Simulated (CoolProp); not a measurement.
CF3OCH3 (HFE-143m) along the isobar 38.3 bar: Z from the reference equation and from simpler models built on Tc = 104.8 °C, pc = 36.45 bar, ω = 0.289; each cubic takes its own stable root.

Values from CoolProp's reference Helmholtz-energy equation of state, Akasaka 2012.

```
T (°C)          phase  reference
------  -------------  ---------
20.85          liquid     0.1396
29.85          liquid     0.1390
38.85          liquid     0.1387
47.85          liquid     0.1389
56.85          liquid     0.1398
65.85          liquid     0.1414
74.85          liquid     0.1441
83.85          liquid     0.1486
92.85          liquid     0.1563
101.85         liquid     0.1734
110.85  supercritical     0.4255
119.85  supercritical     0.5399
128.85  supercritical     0.6046
137.85  supercritical     0.6520
146.85  supercritical     0.6897
```

**Question.** How far does each simpler model (van der Waals, Soave-Redlich-Kwong, Peng-Robinson) lie from the reference over these 15 states: mean and median of the absolute difference, and the worst?

**Answer.** 
- van der Waals: mean 48.6 %, median 70.9 %, worst +74.8 % at 20.85 °C and 38.3 bar
- Soave-Redlich-Kwong: mean 18.0 %, median 20.0 %, worst +35.2 % at 101.85 °C and 38.3 bar
- Peng-Robinson: mean 7.1 %, median 6.1 %, worst +22.0 % at 101.85 °C and 38.3 bar
